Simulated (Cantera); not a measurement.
A closed system holds: 1 mol SiH2Cl2, 0.12 mol C3H8, a varied amount of H2, 0.099 mol HCl, at 5.90 mbar.

Method: chemical equilibrium by Gibbs-energy minimisation in Cantera with the NASA 1993 tables (ideal gas, pure condensed phases). Candidate condensed phases: C, C6H6, C7H8, C8H18, Si, SiC; 109 gas species. Mutual solubility and eutectic melting of coexisting phases are not modelled. The tables' values for SiCl3 are old estimates. Kinetics and transport are ignored.

What condenses at these points (T in K, n(H2) in mol): (1475, 860); (1275, 1600); (1575, 700); (1775, 1600)?


| T (K) | n(H2) in mol | condensed phases | Si condensed (%) |
|---|---|---|---|
| 1475 | 860 | Si + SiC | 98.2 |
| 1275 | 1600 | Si + SiC | 99.3 |
| 1575 | 700 | Si + SiC | 96.8 |
| 1775 | 1600 | SiC | 35.5 |
